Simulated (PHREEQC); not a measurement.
TMAH is added in steps, without added water, to 1 kg of water holding 0.0015 mol HF, 0.00069 mol NH4HF2 and 0.00011 mol H3PO4, at 85 °C. Oxygen is held at 0.21 atm. No CO2 enters from the air. No solid was allowed to form.

Base run: PHREEQC, ion-association model, wateq4f.dat. Each further column changes one thing. The table gives H2PO4- (mol/kgw).

```json
[
 {"TMAH added (mol)": "0", "base": "9.98e-5", "Debye-Hückel limiting law": "9.99e-5", "all activity coefficients set to 1": "___", "database phreeqc.dat": "9.98e-5", "Davies equation for every ion": "9.99e-5"},
 {"TMAH added (mol)": "0.00054", "base": "0.000104", "Debye-Hückel limiting law": "0.000104", "all activity coefficients set to 1": "0.000104", "database phreeqc.dat": "0.000104", "Davies equation for every ion": "0.000104"},
 {"TMAH added (mol)": "0.001215", "base": "0.000107", "Debye-Hückel limiting law": "0.000107", "all activity coefficients set to 1": "0.000107", "database phreeqc.dat": "0.000107", "Davies equation for every ion": "0.000107"},
 {"TMAH added (mol)": "0.001755", "base": "0.000109", "Debye-Hückel limiting law": "0.000109", "all activity coefficients set to 1": "0.000109", "database phreeqc.dat": "0.000109", "Davies equation for every ion": "0.000109"},
 {"TMAH added (mol)": "0.00243", "base": "6.22e-5", "Debye-Hückel limiting law": "6.19e-5", "all activity coefficients set to 1": "6.62e-5", "database phreeqc.dat": "6.22e-5", "Davies equation for every ion": "6.22e-5"},
 {"TMAH added (mol)": "0.00297", "base": "6.23e-6", "Debye-Hückel limiting law": "6.13e-6", "all activity coefficients set to 1": "___", "database phreeqc.dat": "6.31e-6", "Davies equation for every ion": "6.21e-6"},
 {"TMAH added (mol)": "0.003645", "base": "6.12e-7", "Debye-Hückel limiting law": "6.01e-7", "all activity coefficients set to 1": "___", "database phreeqc.dat": "6.46e-7", "Davies equation for every ion": "6.09e-7"},
 {"TMAH added (mol)": "0.004185", "base": "3.14e-7", "Debye-Hückel limiting law": "3.08e-7", "all activity coefficients set to 1": "3.67e-7", "database phreeqc.dat": "3.32e-7", "Davies equation for every ion": "3.12e-7"},
 {"TMAH added (mol)": "0.00486", "base": "1.92e-7", "Debye-Hückel limiting law": "1.88e-7", "all activity coefficients set to 1": "2.27e-7", "database phreeqc.dat": "2.03e-7", "Davies equation for every ion": "1.91e-7"},
 {"TMAH added (mol)": "0.0054", "base": "1.46e-7", "Debye-Hückel limiting law": "1.42e-7", "all activity coefficients set to 1": "1.74e-7", "database phreeqc.dat": "1.54e-7", "Davies equation for every ion": "1.45e-7"}
]
```

Task: Some entries are withheld; supply them.

Result: 
- 0, all activity coefficients set to 1: 9.96e-5
- 0.00297, all activity coefficients set to 1: 7.39e-6
- 0.003645, all activity coefficients set to 1: 7.10e-7

(CH3)4N+ isn't in the database: it is added as a free cation with an ion size of 4 Å. H3PO4, which wateq4f.dat lacks, is added to it with the constant of phreeqc.dat. Away from 25 °C the constants follow the database's enthalpies or fits; those with neither stay at their 25 °C values. phreeqc.dat and wateq4f.dat share most of their constants, so their agreement is no independent check.
